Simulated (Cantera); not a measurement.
Standard-state values (1 bar) from the NASA 1993 polynomials, evaluated with Cantera. Values are per mole of reaction as written; species without (g) are pure solids or liquids, kept so even where they would boil at 1 bar.

6 Li + O3(g) → 3 Li2O

```tsv
T (K)	ΔH° (kJ)	ΔS° (J/K)	ΔG° (kJ)	log10 K	condensed phases
300	-1937.9	-300.1	-1847.9	321.75	Li(s), Li2O(s)
1700	___	___	___	___	Li(l), Li2O(s)
1750	___	___	___	___	Li(l), Li2O(s)
1800	-1916.0	-318.8	-1342.2	38.95	Li(l), Li2O(s)
1850	___	___	___	___	Li(l), Li2O(l)
1900	-1735.1	-220.7	-1315.9	36.17	Li(l), Li2O(l)
```

### Question
Some entries are withheld; supply them.

### Answer

- 1700, ΔH° (kJ): -1921.3
- 1700, ΔS° (J/K): -321.9
- 1700, ΔG° (kJ): -1374.2
- 1700, log10 K: 42.22
- 1750, ΔH° (kJ): -1918.7
- 1750, ΔS° (J/K): -320.3
- 1750, ΔG° (kJ): -1358.1
- 1750, log10 K: 40.54
- 1850, ΔH° (kJ): -1737.7
- 1850, ΔS° (J/K): -222.0
- 1850, ΔG° (kJ): -1326.9
- 1850, log10 K: 37.46
